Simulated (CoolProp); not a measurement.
A single-stage vapour-compression cycle with isopentane: evaporating at 284.15 K (dew point), condensing at 336.15 K (bubble point), superheat 0 K, subcooling 8 K, compressor efficiency 0.7, no pressure losses. Each further row changes one setting.

Computed with CoolProp (reference Helmholtz-energy equation of state, Lemmon 2006). It is a short technical equation, of lower accuracy than the large ones.

```
case                              cooling COP  pressure ratio  discharge temperature (K)  refrigerating effect (kJ/kg)  volumetric capacity (kJ/m³)
--------------------------------  -----------  --------------  -------------------------  ----------------------------  ---------------------------
as stated                                3.21            5.45                      336.2                           254                          434
evaporating temperature 289.15 K         3.71            4.49                      336.2                           261                          535
condensing temperature 331.15 K    (withheld)            4.75                      331.5                           266                          455
subcooling 13 K                          3.37            5.45                      336.2                           266                          455
superheat 10 K                           3.26            5.45                 (withheld)                           270                          445
compressor efficiency 0.6          (withheld)            5.45                      342.5                           254                          434
```

Task: Complete the blanks.

Result: 
- condensing temperature 331.15 K, cooling COP: 3.66
- superheat 10 K, discharge temperature (K): 346.1
- compressor efficiency 0.6, cooling COP: 2.75

The compression ends wet for: as stated; evaporating temperature 289.15 K; subcooling 13 K.
